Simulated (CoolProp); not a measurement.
A single-stage vapour-compression cycle with the fluid: evaporating at 209.15 K (dew point), condensing at 240.15 K (bubble point), superheat 8 K, subcooling 0 K, compressor efficiency 0.8, no pressure losses. The same conditions are run with several fluids, on thermodynamics alone (safety and materials aside).

The numbers come from the reference Helmholtz-energy equation of state of each fluid (hydrogen chloride: Thol 2018; R507A: Lemmon 2003; dimethyl ether: Wu 2011; R1123: Akasaka 2020; R125: Lemmon 2005; CH2F2 (R32): Tillner-Roth 1997) in CoolProp. Blends and air are pseudo-pure fits.

```
fluid              cooling COP  pressure ratio  discharge temperature (K)  refrigerating effect (kJ/kg)  volumetric capacity (kJ/m³)
-----------------  -----------  --------------  -------------------------  ----------------------------  ---------------------------
hydrogen chloride         4.44            3.34                      324.1                           374                         2330
R507A                     4.73            4.62                      269.1                             …                          399
dimethyl ether               …            5.55                      290.1                           450                          146
R1123                     4.68               …                      276.3                             …                          790
R125                      4.71            4.66                          …                           143                          420
CH2F2 (R32)               4.57            4.66                      316.5                           352                          537
```

Question: Complete the blanks.

Answer: 
- R507A, refrigerating effect (kJ/kg): 175
- dimethyl ether, cooling COP: 4.78
- R1123, pressure ratio: 4.08
- R1123, refrigerating effect (kJ/kg): 193
- R125, discharge temperature (K): 264.0
